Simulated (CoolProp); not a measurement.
The fluid at 248.03 K and 0.0102 MPa flows at 25 m/s in a round tube of 12.7 mm bore and 45 µm roughness, fully developed (64/Re and Nu = 3.66 if laminar; Colebrook and Gnielinski if turbulent). The same conditions are run with several fluids, on thermodynamics alone (safety and materials aside).

Computed with CoolProp (reference Helmholtz-energy equation of state of each fluid (R152A: Outcalt 1996; isobutane: Bücker 2006; CHF3 (R23): Penoncello 2003)).

Q: Rank R152A, isobutane, CHF3 (R23) by Reynolds number, highest first.

A: isobutane (14600), R152A (11300), CHF3 (R23) (8840)

```
fluid       Darcy friction factor  pressure drop (Pa/m)  heat-transfer coefficient (W/(m² K))  mass flow (kg/h)
----------  ---------------------  --------------------  ------------------------------------  ----------------
R152A                      0.0351                   283                                  31.5              3.74
isobutane                  0.0337                   240                                  47.7              3.29
CHF3 (R23)                 0.0366                   313                                  27.1              3.95
```

Transport values come from each fluid's own correlations; those of R152A are estimates that may be off by 10 % or more.
